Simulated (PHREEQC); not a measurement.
Model water analysis in mmol/kgw, 20 °C, pH 6.35, pe 9.8: Na 2.19; K 10.6; Ca 5.02; Mg 0.569; Cl 13.4; S(6) 4.56; Alkalinity (meq/kgw) 0.788; Br 0.242; Ba 0.02; Cd 0.0221; Si 0.0784; Pb 0.00555.

Na is adjusted to close the charge balance.
Valence states are taken as typed.

Model: ion-association model, wateq4f.dat, run in PHREEQC.

```tsv
quantity	before	after
Ca+2 (mol/kgw)	0.00420	0.00796
SO4-2 (mol/kgw)	0.00351	0.00645
CO2 (mol/kgw)	0.000698	0.00131
SI of Quartz (SiO2)	-0.05	+0.26
SI of Otavite (CdCO3)	-0.35	+0.04
```

Task: Which change was made?
A. temperature from 20 to 25 °C at the same typed pH
B. pH from 6.35 to 6.85 at the same alkalinity
C. all concentrations times 2 at the same typed pH

Result: C, all concentrations times 2 at the same typed pH

This is a speciation only: nothing precipitates in the calculation. Some of these states are supersaturated (in Barite, Cerrusite, for instance).
